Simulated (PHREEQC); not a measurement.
PHREEQC input (ion-association model, phreeqc.dat):

```
SOLUTION 1
  temp 25
  units mmol/kgw
  pH 7 charge
  C(4) 0.12
  Na 0.12
END
USE solution 1
INCREMENTAL_REACTIONS true
KINETICS 1
  Pyrite
    -m0 0.098
    -parms 0.7 0.67 0.5 -0.11
  -steps 300 175 279 436 700 1110 1750 2790 4360 7000 11100 17500 27900 43600 70000 111000
  -cvode true
EQUILIBRIUM_PHASES 1
  O2(g) -0.68 10
SELECTED_OUTPUT 1
  -reset false
  -pH true
  -pe true
  -ionic_strength true
  -water true
  -kinetic_reactants Pyrite
  -totals C Fe Na S C(-4) C(4) Fe(2) Fe(3) S(-2) S(6)
  -molalities H+ Na+ Fe+2 CO3-2 SO4-2 OH- O2 HCO3- CO2 (CO2)2
    HSO4- S-2 HS- H2S NaOH NaCO3- NaHCO3 NaSO4- FeOH+ Fe(OH)3-
    FeCO3 FeHCO3+ FeSO4 FeHSO4+ Fe(HS)2 Fe(HS)3- Fe+3 FeOH+2 Fe(OH)2+ Fe(OH)3
    Fe(OH)4- Fe(OH)2 Fe2(OH)2+4 Fe3(OH)4+5 FeSO4+ FeHSO4+2 Fe(SO4)2-
  -saturation_indices Pyrite Hematite
PRINT
  -reset false
END
```

Selected output (columns that matter, 14 of 16 rows; time (s) added in front):

```
time (s)	pH	mu	Fe	S	m_H+	m_Na+	m_SO4-2	m_OH-	m_HCO3-	m_CO2	si_Pyrite	si_Hematite	k_Pyrite	dk_Pyrite
300	8.0555	0.00012089	1.1939e-07	2.3879e-07	8.9102e-09	0.00011999	2.3865e-07	1.165e-06	0.00011706	2.2867e-06	-250.55	15.143	0.098	-1.1939e-07
475	8.0262	0.00012099	1.8852e-07	3.7705e-07	9.5321e-09	0.00011999	3.7683e-07	1.089e-06	0.00011694	2.4439e-06	-249.83	15.541	0.098	-6.9131e-08
754	7.981	0.00012116	2.9747e-07	5.9494e-07	1.0579e-08	0.00011999	5.946e-07	9.8123e-07	0.00011674	2.7076e-06	-249.06	15.938	0.098	-1.0895e-07
1190	7.9142	0.00012144	4.6523e-07	9.3047e-07	1.2339e-08	0.00011999	9.2993e-07	8.4129e-07	0.00011638	3.1482e-06	-248.21	16.326	0.098	-1.6776e-07
3000	7.6899	0.00012271	1.1363e-06	2.2726e-06	2.068e-08	0.00011999	2.2713e-06	5.0204e-07	0.00011453	5.1916e-06	-246.16	17.076	0.097999	-4.0715e-07
4750	7.5364	0.00012404	1.7566e-06	3.5132e-06	2.945e-08	0.00011999	3.5112e-06	3.5258e-07	0.00011254	7.2641e-06	-245	17.416	0.097998	-6.2032e-07
7540	7.3636	0.00012624	2.7066e-06	5.4132e-06	4.3851e-08	0.00011999	5.4101e-06	2.3685e-07	0.00010936	1.0508e-05	-243.78	17.725	0.097997	-9.4999e-07
11900	7.1806	0.00012978	4.127e-06	8.254e-06	6.6837e-08	0.00011999	8.2493e-06	1.5545e-07	0.0001046	1.5314e-05	-242.55	17.988	0.097996	-1.4204e-06
18900	6.9836	0.00013556	6.302e-06	1.2604e-05	1.0522e-07	0.00011999	1.2597e-05	9.88e-08	9.7491e-05	2.2457e-05	-241.29	18.204	0.097994	-2.175e-06
30000	6.7707	0.00014479	9.5781e-06	1.9156e-05	1.7189e-07	0.00011998	1.9145e-05	6.053e-08	8.7188e-05	3.2781e-05	-240	18.352	0.09799	-3.2761e-06
75400	6.2235	0.00018198	2.1718e-05	4.3437e-05	6.0684e-07	0.00011997	4.341e-05	1.7201e-08	5.1652e-05	6.834e-05	-237.14	18.287	0.097978	-7.2593e-06
119000	5.7405	0.00021607	3.2011e-05	6.4022e-05	1.8479e-06	0.00011996	6.3975e-05	5.6641e-09	2.3913e-05	9.6085e-05	-235.14	17.762	0.097968	-1.0293e-05
189000	4.7571	0.00027916	4.5686e-05	9.1372e-05	1.7824e-05	0.00011995	9.1169e-05	5.8981e-10	3.0312e-06	0.00011697	-231.73	16.112	0.097954	-1.3675e-05
300000	4.2309	0.00038987	6.3395e-05	0.00012679	6.0058e-05	0.00011993	0.00012594	1.7621e-10	9.2187e-07	0.00011908	-229.79	15.239	0.097937	-1.7709e-05
```

Along this series the solution becomes supersaturated in solids that the run did not let form, among them Hematite.
